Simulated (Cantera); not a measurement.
An adiabatic, constant-pressure homogeneous reactor starts with CH4 : H2 : O2 : N2 = 1 : 0.11 : 2.06 : 18.9 (molar parts), at 1700 K and 7500 Torr.

Computed with Cantera and GRI-Mech 3.0 (53 species, 325 reactions).

One state of this run: T (K) = 2558; x CH4 = <1e-12; x H2 = 0.00357; x O2 = 0.00389; x NO = 0.00358; x CH2O = 1.31e-10; x H2O2 = 1.41e-7. x: mole fraction; the columns are a selection and need not sum to one.

Problem. Which value of t (s) does it belong to?
(A) 0.00866
(B) 5.70e-6
(C) 0.00107
(D) 2.00e-6

Solution. A, 0.00866
